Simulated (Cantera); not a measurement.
## Stirred combustor or abatement burner

A perfectly stirred reactor is fed with C2H4 : O2 : N2 = 1 : 2.5 : 9.4 (molar parts), equivalence ratio 1.2, at 32000 Pa; it is adiabatic with a 523 K inlet, and is followed from long to short residence time, starting on the burning branch (τ in s: 0.3, 0.11, 0.039, 0.014, 0.0051, 0.0018, 0.00066, 0.00024, 8.7e-05, 3.1e-05).

Cantera simulation using GRI-Mech 3.0 (53 species, 325 reactions); the numbers are that mechanism's predictions, not measurements. GRI-Mech 3.0 was tuned for natural gas; its chemistry of ethylene as a main component is partial and can be far from experiment.

```csv
τ (s),T (K),x C2H4,x O2,x H2,x NO2,x CO2,x H2O2,x NO
0.30,2421,4.82e-7,0.00351,0.0175,1.33e-7,0.0802,2.46e-8,0.00211
0.11,2403,1.21e-6,0.00418,0.0179,1.12e-7,0.0792,2.55e-8,0.00187
0.039,2365,2.92e-6,0.00554,0.0187,7.75e-8,0.0772,2.72e-8,0.00147
0.014,2305,6.73e-6,0.00760,0.0200,4.15e-8,0.0743,3.05e-8,0.000953
0.0051,2234,1.57e-5,0.00991,0.0214,1.90e-8,0.0711,3.69e-8,0.000535
0.0018,2166,4.00e-5,0.0122,0.0226,9.20e-9,0.0682,4.61e-8,0.000301
0.00066,2112,0.000107,0.0146,0.0233,5.61e-9,0.0650,5.66e-8,0.000197
0.00024,2058,0.000321,0.0190,0.0238,3.88e-9,0.0589,7.47e-8,0.000135
8.7e-5,1934,0.00139,0.0330,0.0254,2.75e-9,0.0421,1.60e-7,6.11e-5
3.1e-5,523,0.0775,0.194,<1e-12,<1e-12,<1e-12,<1e-12,<1e-12
```
x: mole fraction; the columns are a selection and need not sum to one.
